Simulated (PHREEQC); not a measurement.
Part of a PHREEQC output (ion-association model, wateq4f.dat) (species under 1e-09 mol/kgw left out):

```
Initial solution 1.

-----------------------------Solution composition------------------------------

	Elements           Molality       Moles

	F                 2.308e-02   2.308e-02
	Si                2.000e-03   2.000e-03
	Tma               8.200e-05   8.200e-05

----------------------------Description of solution----------------------------

                                       pH  =   2.291      Charge balance
                                       pe  =   4.000
                        Activity of water  =   1.000
                 Ionic strength (mol/kgw)  =   7.623e-03
                       Mass of water (kg)  =   1.000e+00
                 Total alkalinity (eq/kg)  =  -2.300e-02
                       Temperature (°C)  =  12.00
                  Electrical balance (eq)  =  -2.432e-12
 Percent error, 100*(Cat-|An|)/(Cat+|An|)  =  -0.00
                               Iterations  =   8
                                  Total H  = 1.110274e+02
                                  Total O  = 5.550622e+01

----------------------------Distribution of species----------------------------

                                               Log       Log       Log    mole V
   Species          Molality    Activity  Molality  Activity     Gamma  cm³/mol

   H+              5.541e-03   5.116e-03    -2.256    -2.291    -0.035      0.00
   H2O             5.551e+01   9.997e-01     1.744    -0.000     0.000     18.03
F             2.308e-02
   HF              8.778e-03   8.793e-03    -2.057    -2.056     0.001     (0)
   SiF6-2          2.000e-03   1.407e-03    -2.699    -2.852    -0.153     (0)
   F-              1.576e-03   1.439e-03    -2.802    -2.842    -0.040     (0)
   H2F2            3.170e-04   3.176e-04    -3.499    -3.498     0.001     (0)
   HF2-            4.705e-05   4.294e-05    -4.327    -4.367    -0.040     (0)
Si            2.000e-03
   SiF6-2          2.000e-03   1.407e-03    -2.699    -2.852    -0.153     (0)
   H4SiO4          4.365e-08   4.373e-08    -7.360    -7.359     0.001     (0)
Tma           8.200e-05
   Tma+            8.200e-05   7.493e-05    -4.086    -4.125    -0.039     (0)

------------------------------Saturation indices-------------------------------

  Phase               SI** log IAP   log K(285 K,   1 atm)

  Chalcedony       -3.65     -7.36   -3.71  SiO2
  Cristobalite     -3.59     -7.36   -3.77  SiO2
  H2(g)           -12.58    -15.67   -3.09  H2
  H2O(g)           -1.86     -0.00    1.86  H2O
  O2(g)           -62.64    -65.42   -2.78  O2
  Quartz           -3.18     -7.36   -4.18  SiO2
  Silicagel        -4.19     -7.36   -3.17  SiO2
  SiO2(a)          -4.54     -7.36   -2.82  SiO2

**For a gas, SI = log10(fugacity). Fugacity = pressure * phi / 1 atm.
  For ideal gases, phi = 1.
```

Q: What share of the F does its main species hold, and what mean charge does dissolved F carry?

A: SiF6-2 holds 52 % of the F; over all its species the charge per F is -0.24.

This is a speciation only: nothing precipitates in the calculation. Complexes and solids missing from the database can't appear. (CH3)4N+ isn't in the database: it is added as a free cation with an ion size of 4 Å. At this temperature some constants are extrapolated from 25 °C, and those without enthalpy data are left unchanged. SiF6-2 is the database's only silicon fluoride. Rows of some solids may be left out of the saturation table. The pe isn't typed and stays at its default of 4, so the indices of metals, sulfur and redox gases mean little. Solids whose constants lack an enthalpy keep their 25 °C log K in the table.
